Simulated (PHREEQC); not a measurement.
Part of a PHREEQC output (ion-association model, phreeqc.dat) (species under 1e-09 mol/kgw left out):

```
Initial solution 1.

-----------------------------Solution composition------------------------------

	Elements           Molality       Moles

	C(4)              3.460e-06   3.460e-06  Equilibrium with CO2(g)
	F                 2.766e-01   2.766e-01
	N(-3)             1.212e-01   1.212e-01
	S(6)              1.300e-01   1.300e-01
	Si                5.600e-03   5.600e-03

----------------------------Description of solution----------------------------

                                       pH  =   1.452      Charge balance
                                       pe  =   4.000
    Specific Conductance (µS/cm,  90°C)  = 69750
                        Density (g/cm³)  =   0.97495
                               Volume (L)  =   1.04670
                        Activity of water  =   0.991
                 Ionic strength (mol/kgw)  =   1.825e-01
                       Mass of water (kg)  =   1.000e+00
                 Total alkalinity (eq/kg)  =  -4.154e-01
                       Total CO2 (mol/kg)  =   3.460e-06
                       Temperature (°C)  =  90.00
                  Electrical balance (eq)  =  -6.551e-12
 Percent error, 100*(Cat-|An|)/(Cat+|An|)  =  -0.00
                               Iterations  =  36
                                  Total H  = 1.118902e+02
                                  Total O  = 5.602622e+01

----------------------------Distribution of species----------------------------

                                               Log       Log       Log    mole V
   Species          Molality    Activity  Molality  Activity     Gamma  cm³/mol

   H+              4.531e-02   3.531e-02    -1.344    -1.452    -0.108      0.00
   H2O             5.551e+01   9.909e-01     1.744    -0.004     0.000     18.66
C(4)          3.460e-06
   CO2             3.460e-06   3.608e-06    -5.461    -5.443     0.018     38.10
F             2.766e-01
   HF              2.375e-01   2.477e-01    -0.624    -0.606     0.018     14.03
   SiF6-2          5.600e-03   1.476e-03    -2.252    -2.831    -0.579     43.97
   F-              1.868e-03   1.275e-03    -2.729    -2.894    -0.166     -2.59
   HF2-            1.816e-03   1.306e-03    -2.741    -2.884    -0.143     22.65
N(-3)         1.212e-01
   NH4+            1.156e-01   7.577e-02    -0.937    -1.120    -0.183     18.08
   NH4SO4-         5.627e-03   4.047e-03    -2.250    -2.393    -0.143     47.21
   NH3             4.920e-08   5.131e-08    -7.308    -7.290     0.018     23.97
S(6)          1.300e-01
   HSO4-           1.084e-01   7.795e-02    -0.965    -1.108    -0.143     41.73
   SO4-2           1.600e-02   4.146e-03    -1.796    -2.382    -0.586     16.84
   NH4SO4-         5.627e-03   4.047e-03    -2.250    -2.393    -0.143     47.21
Si            5.600e-03
   SiF6-2          5.600e-03   1.476e-03    -2.252    -2.831    -0.579     43.97
   H4SiO4          1.831e-08   1.910e-08    -7.737    -7.719     0.018     49.08

------------------------------Saturation indices-------------------------------

  Phase               SI** log IAP   log K(363 K,   1 atm)

  Chalcedony       -4.78     -7.71   -2.93  SiO2
  CO2(g)           -3.50     -5.44   -1.94  CO2	 Pressure   0.0 atm, phi 1.000
  H2(g)           -11.17    -14.29   -3.12  H2
  H2O(g)           -0.17     -0.00    0.16  H2O
  NH3(g)           -8.02     -7.29    0.73  NH3
  O2(g)           -43.48    -46.60   -3.11  O2
  Quartz           -4.52     -7.71   -3.19  SiO2
  SiO2(a)          -5.44     -7.71   -2.27  SiO2

**For a gas, SI = log10(fugacity). Fugacity = pressure * phi / 1 atm.
  For ideal gases, phi = 1.
```

Question: What share of the N does its main species hold, and what mean charge does dissolved N carry?

Answer: NH4+ holds 95 % of the N; over all its species the charge per N is 0.91.

No solid was allowed to form. Species that the database lacks are ignored. Constants without temperature data keep their 25 °C values here. SiF6-2 is the database's only silicon fluoride. Rows of some solids may be left out of the saturation table. The pe isn't typed and stays at its default of 4, so the indices of metals, sulfur and redox gases mean little. The printed conductance leaves out ions that have no diffusion coefficient in the database. Solids whose constants lack an enthalpy keep their 25 °C log K in the table.
